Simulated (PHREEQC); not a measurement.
Part of a PHREEQC output (ion-association model, phreeqc.dat) (species under 1e-09 mol/kgw left out):

```
Initial solution 1.

-----------------------------Solution composition------------------------------

	Elements           Molality       Moles

	Na                1.020e-03   1.020e-03
	S(6)              4.151e-02   4.151e-02
	Zn                4.100e-02   4.100e-02

----------------------------Description of solution----------------------------

                                       pH  =   5.695      Charge balance
                                       pe  =   4.000
    Specific Conductance (µS/cm,  20°C)  = 3635
                        Density (g/cm³)  =   1.00483
                               Volume (L)  =   1.00185
                        Activity of water  =   0.999
                 Ionic strength (mol/kgw)  =   9.269e-02
                       Mass of water (kg)  =   1.000e+00
                 Total alkalinity (eq/kg)  =   5.391e-18
                       Temperature (°C)  =  20.00
                  Electrical balance (eq)  =  -3.270e-12
 Percent error, 100*(Cat-|An|)/(Cat+|An|)  =  -0.00
                               Iterations  =  10
                                  Total H  = 1.110124e+02
                                  Total O  = 5.567226e+01

----------------------------Distribution of species----------------------------

                                               Log       Log       Log    mole V
   Species          Molality    Activity  Molality  Activity     Gamma  cm³/mol

   H+              2.434e-06   2.019e-06    -5.614    -5.695    -0.081      0.00
   OH-             4.404e-09   3.386e-09    -8.356    -8.470    -0.114     -3.98
   H2O             5.551e+01   9.989e-01     1.744    -0.000     0.000     18.05
Na            1.020e-03
   Na+             9.825e-04   7.771e-04    -3.008    -3.110    -0.102     -1.38
   NaSO4-          3.753e-05   2.981e-05    -4.426    -4.526    -0.100     16.29
S(6)          4.151e-02
   SO4-2           2.054e-02   7.904e-03    -1.688    -2.102    -0.415     14.78
   ZnSO4           1.544e-02   1.578e-02    -1.811    -1.802     0.009     22.58
   Zn(SO4)2-2      2.746e-03   1.054e-03    -2.561    -2.977    -0.416    -15.88
   NaSO4-          3.753e-05   2.981e-05    -4.426    -4.526    -0.100     16.29
   HSO4-           1.772e-06   1.395e-06    -5.752    -5.856    -0.104     40.15
Zn            4.100e-02
   Zn+2            2.281e-02   8.854e-03    -1.642    -2.053    -0.411    -24.38
   ZnSO4           1.544e-02   1.578e-02    -1.811    -1.802     0.009     22.58
   Zn(SO4)2-2      2.746e-03   1.054e-03    -2.561    -2.977    -0.416    -15.88
   ZnOH+           4.148e-06   3.265e-06    -5.382    -5.486    -0.104     (0)
   Zn(OH)2         2.670e-08   2.727e-08    -7.574    -7.564     0.009     (0)

------------------------------Saturation indices-------------------------------

  Phase               SI** log IAP   log K(293 K,   1 atm)

  H2(g)           -19.43    -22.52   -3.09  H2
  H2O(g)           -1.63     -0.00    1.63  H2O
  O2(g)           -46.13    -48.99   -2.85  O2
  Zn(OH)2(e)       -2.16      9.34   11.50  Zn(OH)2

**For a gas, SI = log10(fugacity). Fugacity = pressure * phi / 1 atm.
  For ideal gases, phi = 1.
```

Task: What share of the S does its main species hold, and what mean charge does dissolved S carry?

Result: SO4-2 holds 49 % of the S; over all its species the charge per S is -1.12.

No solid was allowed to form. Rows of some solids may be left out of the saturation table. The pe isn't typed and stays at its default of 4, so the indices of metals, sulfur and redox gases mean little. The printed conductance leaves out ions that have no diffusion coefficient in the database.
